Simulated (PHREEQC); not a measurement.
Solution (91 °C): 0.029 mol/kgw AgNO3 and 0.049 mol/kgw NaCl. Closed to the air; pH follows from the charge balance.

Model: ion-association model, wateq4f.dat, run in PHREEQC.

Q: Give the saturation index SI = log(IAP/K) of Ag2O (Ag2O), Cerargyrite (AgCl), Halite (NaCl), before anything precipitates. Which could form?

A: Ag2O -4.13; Cerargyrite +2.93; Halite -5.19. Supersaturated: Cerargyrite. (pH 6.19.)

Away from 25 °C the constants follow the database's enthalpies or fits; those with neither stay at their 25 °C values.
